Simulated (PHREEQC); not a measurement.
PHREEQC input (ion-association model, wateq4f.dat):

```
SOLUTION 1
  temp 25
  units mmol/kgw
  pH 7 charge
  S(6) 15
  Cu(2) 15.092
  N(5) 0.184
END
```

Output (species under 1e-10 mol/kgw left out):

```
Initial solution 1.

-----------------------------Solution composition------------------------------

	Elements           Molality       Moles

	Cu(2)             1.509e-02   1.509e-02
	N(5)              1.840e-04   1.840e-04
	S(6)              1.500e-02   1.500e-02

----------------------------Description of solution----------------------------

                                       pH  =   4.823      Charge balance
                                       pe  =   4.000
                        Activity of water  =   1.000
                 Ionic strength (mol/kgw)  =   4.006e-02
                       Mass of water (kg)  =   1.000e+00
                 Total alkalinity (eq/kg)  =   8.119e-12
                       Temperature (°C)  =  25.00
                  Electrical balance (eq)  =   1.194e-11
 Percent error, 100*(Cat-|An|)/(Cat+|An|)  =   0.00
                               Iterations  =   8
                                  Total H  = 1.110125e+02
                                  Total O  = 5.556679e+01

----------------------------Distribution of species----------------------------

                                               Log       Log       Log    mole V
   Species          Molality    Activity  Molality  Activity     Gamma  cm³/mol

   H+              1.741e-05   1.502e-05    -4.759    -4.823    -0.064      0.00
   OH-             8.067e-10   6.664e-10    -9.093    -9.176    -0.083     (0)
   H2O             5.551e+01   9.996e-01     1.744    -0.000     0.000     18.07
Cu(2)         1.509e-02
   Cu+2            1.002e-02   5.106e-03    -1.999    -2.292    -0.293     (0)
   CuSO4           5.045e-03   5.092e-03    -2.297    -2.293     0.004     (0)
   Cu2(OH)2+2      1.046e-05   5.056e-06    -4.980    -5.296    -0.316     (0)
   CuOH+           4.095e-06   3.399e-06    -5.388    -5.469    -0.081     (0)
   Cu(OH)2         4.684e-07   4.728e-07    -6.329    -6.325     0.004     (0)
N(5)          1.840e-04
   NO3-            1.840e-04   1.512e-04    -3.735    -3.820    -0.085     (0)
S(6)          1.500e-02
   SO4-2           9.947e-03   4.884e-03    -2.002    -2.311    -0.309     (0)
   CuSO4           5.045e-03   5.092e-03    -2.297    -2.293     0.004     (0)
   HSO4-           8.548e-06   7.130e-06    -5.068    -5.147    -0.079     (0)

------------------------------Saturation indices-------------------------------

  Phase               SI** log IAP   log K(298 K,   1 atm)

  Antlerite         1.82     10.11    8.29  Cu3(OH)4SO4
  Brochantite       2.12     17.46   15.34  Cu4(OH)6SO4
  Chalcanthite     -1.96     -4.60   -2.64  CuSO4:5H2O
  Cu(OH)2          -1.29      7.35    8.64  Cu(OH)2
  Cu2(OH)3NO3      -3.17      6.07    9.24  Cu2(OH)3NO3
  CuOCuSO4         -8.78      2.75   11.53  CuO:CuSO4
  CuSO4            -7.61     -4.60    3.01  CuSO4
  H2(g)           -17.65    -20.80   -3.15  H2
  H2O(g)           -1.51     -0.00    1.51  H2O
  Langite           0.67     17.46   16.79  Cu4(OH)6SO4:H2O
  O2(g)           -47.89    -50.79   -2.89  O2
  Tenorite         -0.27      7.35    7.62  CuO

**For a gas, SI = log10(fugacity). Fugacity = pressure * phi / 1 atm.
  For ideal gases, phi = 1.
```

This is a speciation only: nothing precipitates in the calculation. The solution is supersaturated, for example in Antlerite, Brochantite, so a real one may precipitate; this is no full list. Rows of some solids may be left out of the saturation table. The pe isn't typed and stays at its default of 4, so the indices of metals, sulfur and redox gases mean little.
